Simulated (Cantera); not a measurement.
Cantera run:

```python
import numpy as np
import cantera as ct

gas_names = """
    C CF CF2 CF3 CF4 CH CHF3 CH2 CH2F2 CH3 CH3F CH4 C2 C2F2 C2F4 C2H C2HF C2H2,acetylene C2H2,vinylidene
    C2H3,vinyl C2H4 C2H5 C2H6 C3 C3H3,propargyl C3H4,allene C3H4,propyne C3H4,cyclo- C3H5,allyl
    C3H6,propylene C3H6,cyclo- C3H7,n-propyl C3H7,i-propyl C3H8 C4 C4H2 C4H4,1,3-cyclo- C4H6,butadiene
    C4H6,2-butyne C4H6,cyclo- C4H8,1-butene C4H8,cis2-buten C4H8,tr2-butene C4H8,isobutene C4H8,cyclo-
    C4H9,n-butyl C4H9,i-butyl C4H9,s-butyl C4H9,t-butyl C4H10,isobutane C4H10,n-butane C5 C5H6,1,3cyclo-
    C5H8,cyclo- C5H10,1-pentene C5H10,cyclo- C5H11,pentyl C5H11,t-pentyl C5H12,n-pentane C5H12,i-pentane
    CH3C(CH3)2CH3 C6H2 C6H5,phenyl C6H6 C6H10,cyclo- C6H12,1-hexene C6H12,cyclo- C6H13,n-hexyl
    C7H7,benzyl C7H8 C7H14,1-heptene C7H15,n-heptyl C7H16,n-heptane C8H8,styrene C8H10,ethylbenz
    C8H16,1-octene C8H17,n-octyl C8H18,isooctane C8H18,n-octane C9H19,n-nonyl C10H8,naphthale
    C10H21,n-decyl C12H9,o-bipheny C12H10,bipheny F F2 H HF H2 H2F2 H3F3 H4F4 H5F5 H6F6 H7F7
""".split()
cond_names = """
    C(gr) C6H6(L) C7H8(L) C8H18(L),n-octa
""".split()


def load(file, names, dense=False):
    # The tables refer to 1 bar. Condensed volumes are neglected.
    table = {s.name: s for s in ct.Species.list_from_file(file)}
    out = []
    for n in names:
        d = dict(table[n].input_data)
        d["thermo"] = dict(d["thermo"], **{"reference-pressure": 1e5})
        if dense:
            d["equation-of-state"] = {"model": "constant-volume", "density": "1e6 g/cm^3"}
        out.append(ct.Species.from_dict(d))
    return out


gas = ct.Solution(thermo="ideal-gas", species=load("nasa_gas.yaml", gas_names))
cond = {s.name: ct.Solution(thermo="fixed-stoichiometry", species=[s], name=s.name)
        for s in load("nasa_condensed.yaml", cond_names, dense=True)}
atoms = {
    'CH2F2': {'C': 1, 'H': 2, 'F': 2},
    'H2': {'H': 2},
}
top_T = {'C(gr)': 4500}  # K; cautious upper limits of use, not melting points


def equilibrate(T, P, feed):
    n = {}
    for name, mol in feed.items():
        for a, k in atoms[name].items():
            n[a] = n.get(a, 0.0) + k * mol
    gas.TPX = T, P, n
    mass = sum(n.values()) * gas.mean_molecular_weight
    gas.equilibrate("TP")
    valid = [c for c in cond.values() if c.min_temp <= T <= top_T.get(c.name, c.max_temp)]
    mix = ct.Mixture([(gas, mass / gas.mean_molecular_weight)] + [(c, 0.0) for c in valid])
    mix.T, mix.P = T, P
    mix.equilibrate("TP", solver="vcs", rtol=1e-11, max_steps=5000)
    return mix


results = []
feed = {'CH2F2': 1, 'H2': 2.7}  # mol
for P in [1, 5.2, 27, 140, 720, 3700, 19000, 100000]:
    for T in [2250, 2350, 2450, 2550, 2650, 2750, 2850, 2950, 3050, 3150, 3250, 3350, 3450]:
        mix = equilibrate(T, P, feed)
        results.append((T, P, feed, dict(zip(mix.species_names, mix.species_moles))))

for T, P, feed, n in results:
    print(f"{T:7g} {P:10.4g}  " + (" + ".join(c for c in cond_names if n.get(c, 0) > 1e-12) or "gas only"))
```

Output:

```
   2250          1  C(gr)
   2350          1  C(gr)
   2450          1  C(gr)
   2550          1  gas only
   2650          1  gas only
   2750          1  gas only
   2850          1  gas only
   2950          1  gas only
   3050          1  gas only
   3150          1  gas only
   3250          1  gas only
   3350          1  gas only
   3450          1  gas only
   2250        5.2  C(gr)
   2350        5.2  C(gr)
   2450        5.2  C(gr)
   2550        5.2  C(gr)
   2650        5.2  gas only
   2750        5.2  gas only
   2850        5.2  gas only
   2950        5.2  gas only
   3050        5.2  gas only
   3150        5.2  gas only
   3250        5.2  gas only
   3350        5.2  gas only
   3450        5.2  gas only
   2250         27  C(gr)
   2350         27  C(gr)
   2450         27  C(gr)
   2550         27  C(gr)
   2650         27  C(gr)
   2750         27  gas only
   2850         27  gas only
   2950         27  gas only
   3050         27  gas only
   3150         27  gas only
   3250         27  gas only
   3350         27  gas only
   3450         27  gas only
   2250        140  C(gr)
   2350        140  C(gr)
   2450        140  C(gr)
   2550        140  C(gr)
   2650        140  C(gr)
   2750        140  C(gr)
   2850        140  gas only
   2950        140  gas only
   3050        140  gas only
   3150        140  gas only
   3250        140  gas only
   3350        140  gas only
   3450        140  gas only
   2250        720  C(gr)
   2350        720  C(gr)
   2450        720  C(gr)
   2550        720  C(gr)
   2650        720  C(gr)
   2750        720  C(gr)
   2850        720  C(gr)
   2950        720  C(gr)
   3050        720  gas only
   3150        720  gas only
   3250        720  gas only
   3350        720  gas only
   3450        720  gas only
   2250       3700  C(gr)
   2350       3700  C(gr)
   2450       3700  C(gr)
   2550       3700  C(gr)
   2650       3700  C(gr)
   2750       3700  C(gr)
   2850       3700  C(gr)
   2950       3700  C(gr)
   3050       3700  C(gr)
   3150       3700  gas only
   3250       3700  gas only
   3350       3700  gas only
   3450       3700  gas only
   2250    1.9e+04  C(gr)
   2350    1.9e+04  C(gr)
   2450    1.9e+04  C(gr)
   2550    1.9e+04  C(gr)
   2650    1.9e+04  C(gr)
   2750    1.9e+04  C(gr)
   2850    1.9e+04  C(gr)
   2950    1.9e+04  C(gr)
   3050    1.9e+04  C(gr)
   3150    1.9e+04  C(gr)
   3250    1.9e+04  C(gr)
   3350    1.9e+04  gas only
   3450    1.9e+04  gas only
   2250      1e+05  C(gr)
   2350      1e+05  C(gr)
   2450      1e+05  C(gr)
   2550      1e+05  C(gr)
   2650      1e+05  C(gr)
   2750      1e+05  C(gr)
   2850      1e+05  C(gr)
   2950      1e+05  C(gr)
   3050      1e+05  C(gr)
   3150      1e+05  C(gr)
   3250      1e+05  C(gr)
   3350      1e+05  C(gr)
   3450      1e+05  gas only
```

These are equilibrium values from Cantera (NASA tables, ideal gas, pure condensed phases), not measurements of a reactor.
